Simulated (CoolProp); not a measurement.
The fluid at 321.54 K and 0.268 MPa (gas) is heated at constant pressure to 395.3 K. The same conditions are run with several fluids, on thermodynamics alone (safety and materials aside).

The numbers come from the reference Helmholtz-energy equation of state of each fluid (R1336mzz(E): Akasaka 2023; normal hydrogen: Leachman 2009; cyclopropane: Polt 1992; R1234ze(E): Thol 2016; methane: Setzmann 1991) in CoolProp. The equations of Platzer and Polt are older, rougher fits.

```tsv
fluid	heat (kJ/kg)	final density (kg/m³)
R1336mzz(E)	66.2	13.9
normal hydrogen	…	0.164
cyclopropane	…	3.49
R1234ze(E)	…	…
methane	…	…
```

**Question.** Fill in the missing entries.

**Answer.** 
- normal hydrogen, heat (kJ/kg): 1070
- cyclopropane, heat (kJ/kg): 123
- R1234ze(E), heat (kJ/kg): 72.8
- R1234ze(E), final density (kg/m³): 9.52
- methane, heat (kJ/kg): 177
- methane, final density (kg/m³): 1.31
